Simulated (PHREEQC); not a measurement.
1.9 mol of Pyrite (FeS2) reacts with 1 kg of water at 25 °C by the database's rate law, with log area 1.3 (m² per mol), exponents 0.67, 0.5 (O2) and -0.11 (H+). O2 is buffered at 0.21 atm. The system is closed to CO2. Solids allowed: Goethite. Others were left out.

All values are PHREEQC results (ion-association model, phreeqc.dat), not measurements.

| time (s) | pH | dissolved Fe (mol/kgw) | dissolved S (mol/kgw) | Goethite (mol) |
|---|---|---|---|---|
| 125000 | 2.47 | 7.71e-8 | 0.00205 | 0.00102 |
| 250000 | [?] | 5.75e-7 | 0.00384 | 0.00192 |
| 375000 | 2.09 | 1.86e-6 | 0.00554 | 0.00277 |
| 500000 | 1.99 | 4.23e-6 | 0.00720 | 0.00359 |
| 750000 | 1.85 | [?] | 0.0104 | 0.00518 |
| 875000 | 1.80 | 2.06e-5 | 0.0120 | 0.00596 |
| 1000000 | 1.76 | 2.99e-5 | 0.0135 | 0.00672 |
| 1120000 | [?] | 4.15e-5 | 0.0150 | 0.00747 |
| 1250000 | 1.68 | 5.55e-5 | 0.0165 | 0.00821 |
| 1380000 | 1.65 | 7.23e-5 | 0.0180 | 0.00894 |
| 1620000 | 1.60 | 0.000114 | 0.0210 | 0.0104 |
| 1750000 | 1.57 | 0.000140 | 0.0224 | 0.0111 |
| 1880000 | 1.55 | [?] | 0.0239 | 0.0118 |
| 2000000 | 1.53 | 0.000202 | 0.0253 | 0.0125 |

Question: What belongs in the gaps?

Answer: 
- 250000, pH: 2.22
- 750000, dissolved Fe (mol/kgw): 1.33e-5
- 1120000, pH: 1.72
- 1880000, dissolved Fe (mol/kgw): 0.000169
